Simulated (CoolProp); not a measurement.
The fluid at 298.15 K and 1.62 MPa is throttled through a valve to 0.905 MPa with no heat exchange. The same conditions are run with several fluids, on thermodynamics alone (safety and materials aside).

The numbers come from the reference Helmholtz-energy equation of state of each fluid (trans-2-butene: Lemmon 2005; 1-butene: Lemmon 2005; R227EA: Lemmon 2016; propylene glycol: Eisenbach 2021; ethanol: Schroeder 2014) in CoolProp.

| fluid | temperature change (K) | final density (kg/m³) |
|---|---|---|
| trans-2-butene | +0.2 | 599 |
| 1-butene | +0.2 | 589 |
| R227EA | +0.0 | 1390 |
| propylene glycol | +0.2 | 1030 |
| ethanol | +0.3 | 786 |
